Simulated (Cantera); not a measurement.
A perfectly stirred reactor is fed with C₂H₄ : O₂ : N₂ : CO₂ = 1 : 2.31 : 8.68 : 0.91 (molar parts), at 420000 Pa; it is adiabatic with a 450 K inlet, and is followed from long to short residence time, starting on the burning branch (τ in s: 0.24, 0.11, 0.052, 0.024, 0.011, 0.0053, 0.0025, 0.0011, 0.00053, 0.00025, 0.00012, 5.4e-05).

Detailed kinetics in Cantera: GRI-Mech 3.0 (53 species, 325 reactions). GRI-Mech 3.0 was tuned for natural gas; its chemistry of ethylene as a main component is partial and can be far from experiment.

x: mole fraction; the columns are a selection and need not sum to one.

```json
[
 {"τ (s)": "0.24", "T (K)": "2253", "x C₂H₄": "5.34e-7", "x O₂": "7.41e-5", "x CO₂": "0.128", "x H₂O₂": "9.56e-9", "x CH₂O": "1.62e-7"},
 {"τ (s)": "0.11", "T (K)": "2252", "x C₂H₄": "1.05e-6", "x O₂": "0.000106", "x CO₂": "0.128", "x H₂O₂": "1.24e-8", "x CH₂O": "3.02e-7"},
 {"τ (s)": "0.052", "T (K)": "2249", "x C₂H₄": "1.91e-6", "x O₂": "0.000162", "x CO₂": "0.128", "x H₂O₂": "1.73e-8", "x CH₂O": "5.20e-7"},
 {"τ (s)": "0.024", "T (K)": "2244", "x C₂H₄": "___", "x O₂": "___", "x CO₂": "0.128", "x H₂O₂": "___", "x CH₂O": "___"},
 {"τ (s)": "0.011", "T (K)": "2237", "x C₂H₄": "5.89e-6", "x O₂": "0.000438", "x CO₂": "0.127", "x H₂O₂": "4.01e-8", "x CH₂O": "1.39e-6"},
 {"τ (s)": "0.0053", "T (K)": "2228", "x C₂H₄": "9.71e-6", "x O₂": "0.000708", "x CO₂": "0.127", "x H₂O₂": "6.00e-8", "x CH₂O": "2.11e-6"},
 {"τ (s)": "0.0025", "T (K)": "2215", "x C₂H₄": "1.62e-5", "x O₂": "0.00115", "x CO₂": "0.126", "x H₂O₂": "8.88e-8", "x CH₂O": "3.20e-6"},
 {"τ (s)": "0.0011", "T (K)": "2194", "x C₂H₄": "2.84e-5", "x O₂": "0.00192", "x CO₂": "0.125", "x H₂O₂": "1.32e-7", "x CH₂O": "5.02e-6"},
 {"τ (s)": "0.00053", "T (K)": "2169", "x C₂H₄": "4.76e-5", "x O₂": "0.00295", "x CO₂": "0.123", "x H₂O₂": "1.81e-7", "x CH₂O": "7.57e-6"},
 {"τ (s)": "0.00025", "T (K)": "2136", "x C₂H₄": "___", "x O₂": "___", "x CO₂": "0.121", "x H₂O₂": "___", "x CH₂O": "___"},
 {"τ (s)": "0.00012", "T (K)": "2096", "x C₂H₄": "0.000152", "x O₂": "0.00653", "x CO₂": "0.118", "x H₂O₂": "3.22e-7", "x CH₂O": "1.93e-5"},
 {"τ (s)": "5.4e-5", "T (K)": "2041", "x C₂H₄": "0.000320", "x O₂": "0.0100", "x CO₂": "0.113", "x H₂O₂": "4.32e-7", "x CH₂O": "3.59e-5"}
]
```

### Question
Some entries are withheld; supply them.

### Answer

- 0.024, x C₂H₄: 3.39e-6
- 0.024, x O₂: 0.000263
- 0.024, x H₂O₂: 2.59e-8
- 0.024, x CH₂O: 8.65e-7
- 0.00025, x C₂H₄: 8.36e-5
- 0.00025, x O₂: 0.00445
- 0.00025, x H₂O₂: 2.44e-7
- 0.00025, x CH₂O: 1.19e-5
